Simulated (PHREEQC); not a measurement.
## Copper plating or etch bath

Make-up at 25 °C: 13 mmol/kgw Cu(NO3)2 and 0.76 mmol/kgw FeCl3. Closed to the air; pH follows from the charge balance.

All values are PHREEQC results (ion-association model, phreeqc.dat), not measurements.

Task: Give the saturation index SI = log(IAP/K) of Fe(OH)3(a) (Fe(OH)3), Goethite (FeOOH), Hematite (Fe2O3), before anything precipitates. Which could form?

Result: Fe(OH)3(a) -0.02; Goethite +5.87; Hematite +13.76. Supersaturated: Goethite, Hematite. (pH 3.16.)
